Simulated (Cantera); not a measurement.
Feed: 1 mol CHF₃, 0.31 mol H₂, held at 3450 K and 42.8 Torr.

These are equilibrium values from Cantera (NASA tables, ideal gas, pure condensed phases), not measurements of a reactor. Candidate condensed phases: C, C₆H₆, C₇H₈, C₈H₁₈; 95 gas species. Rates play no part.

Base state: HF 0.395, F 0.392, H 0.0617, C₃ 0.0572, CF 0.0555, C 0.0201, C₂ 0.0116, CF₂ 0.00418 (mole fractions); condensed: gas only.

Q: What changes in the equilibrium state with this change: pressure from 42.8 Torr to 1.00 Torr?

A: 
```tsv
species	before	after
F	0.392	0.520
H	0.0617	0.262
C	0.0201	0.132
HF	0.395	0.0522
C₃	0.0572	0.00898
CF	0.0555	0.0114
C₂	0.0116	0.0118
C₂HF	3.94e-5	1.24e-7
C₅	0.00103	3.85e-6
CF₂	0.00418	2.66e-5
C₂H₂ (acetylene)	4.55e-5	4.58e-7
```
